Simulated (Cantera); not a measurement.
Input (Python, Cantera) and output of one run.

```python
import numpy as np
import cantera as ct

gas_names = """
    Electron C C+ C- CCL CCLF3 CCL2 CCL2F2 CCL3 CCL3F CCL4 CF CF+ CF2 CF2+ CF3 CF3+ CF4 CH CH+ CHCL
    CHCLF2 CHCL2F CHCL3 CHF3 CH2 CH2CLF CH2CL2 CH2F2 CH3 CH3CL CH3F CH4 C2 C2+ C2- C2CL2 C2CL4 C2CL6
    C2F2 C2F4 C2H C2HCL C2HF C2H2,acetylene C2H2,vinylidene C2H3,vinyl C2H4 C2H5 C2H6 C3 C3H3,propargyl
    C3H4,allene C3H4,propyne C3H4,cyclo- C3H5,allyl C3H6,propylene C3H6,cyclo- C3H7,n-propyl
    C3H7,i-propyl C3H8 C4 C4H2 C4H4,1,3-cyclo- C4H6,butadiene C4H6,2-butyne C4H6,cyclo- C4H8,1-butene
    C4H8,cis2-buten C4H8,tr2-butene C4H8,isobutene C4H8,cyclo- C4H9,n-butyl C4H9,i-butyl C4H9,s-butyl
    C4H9,t-butyl C4H10,isobutane C4H10,n-butane C5 C5H6,1,3cyclo- C5H8,cyclo- C5H10,1-pentene
    C5H10,cyclo- C5H11,pentyl C5H11,t-pentyl C5H12,n-pentane C5H12,i-pentane CH3C(CH3)2CH3 C6H2
    C6H5,phenyl C6H6 C6H10,cyclo- C6H12,1-hexene C6H12,cyclo- C6H13,n-hexyl C7H7,benzyl C7H8
    C7H14,1-heptene C7H15,n-heptyl C7H16,n-heptane C8H8,styrene C8H10,ethylbenz C8H16,1-octene
    C8H17,n-octyl C8H18,isooctane C8H18,n-octane C9H19,n-nonyl C10H8,naphthale C10H21,n-decyl
    C12H9,o-bipheny C12H10,bipheny CL CL+ CL- CLF CLF3 CL2 F F+ F- F2 H H+ H- HCL HF H2 H2+ H2- H2F2
    H3F3 H4F4 H5F5 H6F6 H7F7
""".split()
cond_names = """
    C(gr) C6H6(L) C7H8(L) C8H18(L),n-octa
""".split()


def load(file, names, dense=False):
    # The tables refer to 1 bar. Condensed volumes are neglected.
    table = {s.name: s for s in ct.Species.list_from_file(file)}
    out = []
    for n in names:
        d = dict(table[n].input_data)
        d["thermo"] = dict(d["thermo"], **{"reference-pressure": 1e5})
        if dense:
            d["equation-of-state"] = {"model": "constant-volume", "density": "1e6 g/cm^3"}
        out.append(ct.Species.from_dict(d))
    return out


gas = ct.Solution(thermo="ideal-gas", species=load("nasa_gas.yaml", gas_names))
cond = {s.name: ct.Solution(thermo="fixed-stoichiometry", species=[s], name=s.name)
        for s in load("nasa_condensed.yaml", cond_names, dense=True)}
atoms = {
    'CH3F': {'C': 1, 'H': 3, 'F': 1},
    'HCl': {'H': 1, 'CL': 1},
}
top_T = {'C(gr)': 4500}  # K; cautious upper limits of use, not melting points


def equilibrate(T, P, feed):
    n = {}
    for name, mol in feed.items():
        for a, k in atoms[name].items():
            n[a] = n.get(a, 0.0) + k * mol
    gas.TPX = T, P, n
    mass = sum(n.values()) * gas.mean_molecular_weight
    gas.equilibrate("TP")
    valid = [c for c in cond.values() if c.min_temp <= T <= top_T.get(c.name, c.max_temp)]
    mix = ct.Mixture([(gas, mass / gas.mean_molecular_weight)] + [(c, 0.0) for c in valid])
    mix.T, mix.P = T, P
    mix.equilibrate("TP", solver="vcs", rtol=1e-11, max_steps=5000)
    return mix


results = []
feed = {'CH3F': 1, 'HCl': 0.68}  # mol
P = 1333.22  # Pa
for T in [2000, 2250, 2500, 2750, 3000, 3250, 3500, 3750, 4000, 4250, 4500, 4750, 5000]:
    mix = equilibrate(T, P, feed)
    results.append((T, P, feed, dict(zip(mix.species_names, mix.species_moles))))
    x = sorted(zip(gas.X, gas.species_names), reverse=True)
    print(f"T = {T:g} K  P = {P:g} Pa  gas = {mix.phase_moles(0):.4g} mol")
    print("   x: " + "  ".join(f"{s} {v:.3e}" for v, s in x if v > 1e-05))
    print("   condensed (mol): " + ("  ".join(f"{mix.phase(i).name} {mix.phase_moles(i):.4g}"
          for i in range(1, mix.n_phases) if mix.phase_moles(i) > 1e-12) or "none"))
```

It prints:

```
T = 2000 K  P = 1333.22 Pa  gas = 2.697 mol
   x: HF 3.707e-01  H2 3.683e-01  HCL 2.478e-01  H 8.548e-03  CL 4.283e-03  C2H2,acetylene 2.829e-04
   condensed (mol): C(gr) 0.9985
T = 2250 K  P = 1333.22 Pa  gas = 2.757 mol
   x: HF 3.626e-01  H2 3.514e-01  HCL 2.286e-01  H 3.813e-02  CL 1.796e-02  C2H2,acetylene 1.176e-03  F 3.990e-05
   condensed (mol): C(gr) 0.9934
T = 2500 K  P = 1333.22 Pa  gas = 2.931 mol
   x: HF 3.409e-01  H2 3.034e-01  HCL 1.813e-01  H 1.199e-01  CL 5.066e-02  C2H2,acetylene 3.282e-03  F 2.816e-04  C2H 9.317e-05  C3 3.728e-05  C2HCL 2.249e-05  C4H2 1.466e-05  C 1.248e-05
   condensed (mol): C(gr) 0.9795
T = 2750 K  P = 1333.22 Pa  gas = 3.298 mol
   x: HF 3.016e-01  H 2.717e-01  H2 2.103e-01  HCL 1.088e-01  CL 9.734e-02  C2H2,acetylene 5.919e-03  F 1.472e-03  C3 1.265e-03  C2H 8.864e-04  C 2.832e-04  C2 1.224e-04  CF 9.624e-05  C4H2 6.926e-05  C2HCL 5.068e-05  CH 1.056e-05  C5 1.014e-05
   condensed (mol): C(gr) 0.9389
T = 3000 K  P = 1333.22 Pa  gas = 3.92 mol
   x: H 4.310e-01  HF 2.476e-01  CL 1.295e-01  H2 9.934e-02  HCL 4.384e-02  C3 2.340e-02  F 6.650e-03  C2H2,acetylene 6.180e-03  C2H 4.608e-03  C 3.802e-03  C2 2.377e-03  CF 7.694e-04  C5 4.283e-04  C4H2 1.604e-04  C4 7.908e-05  CH 6.213e-05  C2HCL 6.125e-05  C2H2,vinylidene 1.948e-05  C2HF 1.046e-05
   condensed (mol): C(gr) 0.5903
T = 3250 K  P = 1333.22 Pa  gas = 4.65 mol
   x: H 5.155e-01  HF 1.860e-01  CL 1.330e-01  C3 5.210e-02  H2 3.438e-02  F 2.623e-02  C 1.966e-02  HCL 1.321e-02  C2 9.643e-03  C2H 4.966e-03  CF 2.816e-03  C2H2,acetylene 1.388e-03  C5 6.378e-04  C4 1.970e-04  CH 1.293e-04  C4H2 2.338e-05  CCL 1.621e-05  C2HCL 1.548e-05  CF2 1.023e-05
   condensed (mol): none
T = 3500 K  P = 1333.22 Pa  gas = 5.208 mol
   x: H 5.609e-01  CL 1.265e-01  HF 1.149e-01  F 7.220e-02  C 5.462e-02  C3 3.230e-02  C2 1.476e-02  H2 1.203e-02  CF 4.923e-03  HCL 4.088e-03  C2H 2.278e-03  C2H2,acetylene 1.552e-04  CH 1.536e-04  C5 1.299e-04  C4 9.209e-05  CCL 1.688e-05  CF2 1.231e-05
   condensed (mol): none
T = 3750 K  P = 1333.22 Pa  gas = 5.8 mol
   x: H 5.743e-01  F 1.189e-01  CL 1.159e-01  C 1.061e-01  HF 4.918e-02  C2 1.369e-02  C3 1.095e-02  H2 4.376e-03  CF 4.371e-03  HCL 1.345e-03  C2H 7.084e-04  CH 1.359e-04  C4 1.971e-05  C2H2,acetylene 1.353e-05  CCL 1.337e-05  C5 1.081e-05
   condensed (mol): none
T = 4000 K  P = 1333.22 Pa  gas = 6.156 mol
   x: H 5.758e-01  F 1.424e-01  C 1.405e-01  CL 1.099e-01  HF 1.777e-02  C2 7.035e-03  CF 2.256e-03  H2 1.740e-03  C3 1.725e-03  HCL 5.101e-04  C2H 1.374e-04  CH 8.888e-05
   condensed (mol): none
T = 4250 K  P = 1333.22 Pa  gas = 6.286 mol
   x: H 5.770e-01  C 1.518e-01  F 1.516e-01  CL 1.079e-01  HF 6.552e-03  C2 2.776e-03  CF 9.610e-04  H2 7.699e-04  HCL 2.227e-04  C3 2.021e-04  CH 5.148e-05  C2H 2.293e-05  Electron 2.053e-05  C+ 1.256e-05
   condensed (mol): none
T = 4500 K  P = 1333.22 Pa  gas = 6.33 mol
   x: H 5.778e-01  C 1.552e-01  F 1.549e-01  CL 1.073e-01  HF 2.605e-03  C2 1.105e-03  CF 4.145e-04  H2 3.723e-04  HCL 1.075e-04  Electron 4.510e-05  C+ 3.708e-05  CH 3.020e-05  C3 2.608e-05
   condensed (mol): none
T = 4750 K  P = 1333.22 Pa  gas = 6.347 mol
   x: H 5.782e-01  C 1.563e-01  F 1.562e-01  CL 1.071e-01  HF 1.126e-03  C2 4.725e-04  H2 1.940e-04  CF 1.905e-04  Electron 9.866e-05  C+ 8.977e-05  HCL 5.609e-05  CH 1.850e-05
   condensed (mol): none
T = 5000 K  P = 1333.22 Pa  gas = 6.355 mol
   x: H 5.783e-01  F 1.567e-01  C 1.566e-01  CL 1.070e-01  HF 5.267e-04  C2 2.180e-04  Electron 2.060e-04  C+ 1.930e-04  H2 1.078e-04  CF 9.367e-05  HCL 3.123e-05  CH 1.184e-05
   condensed (mol): none
```

Method: chemical equilibrium by Gibbs-energy minimisation in Cantera with the NASA 1993 tables (ideal gas, pure condensed phases). The tables' values for CCl are old estimates; treat these amounts as uncertain.
